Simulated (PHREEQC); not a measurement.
Solution (25 °C): 0.0033 mol MgCl2, 0.00064 mol NaHCO3 and 0.11 mol KCl per kg of water. Closed to the air; pH follows from the charge balance.

The numbers come from PHREEQC with the Pitzer model, pitzer.dat.

Each row changes one thing in this solution. No solid was allowed to form.

```csv
case,pH,SI of Sylvite (KCl),SI of Brucite (Mg(OH)2)
as made,7.99,-3.04,-4.07
NaHCO3 left out,6.96,-3.04,-6.13
0.12 mol/kgw HBr added,?,-3.08,?
KCl from 0.11 to 0.022 mol/kgw,?,-4.25,?
diluted 5-fold with water,?,-4.32,-4.54
```

**Question.** Complete the blanks.

**Answer.** 
- 0.12 mol/kgw HBr added, pH: 1.02
- 0.12 mol/kgw HBr added, SI of Brucite (Mg(OH)2): -18.05
- KCl from 0.11 to 0.022 mol/kgw, pH: 8.03
- KCl from 0.11 to 0.022 mol/kgw, SI of Brucite (Mg(OH)2): -3.82
- diluted 5-fold with water, pH: 8.01
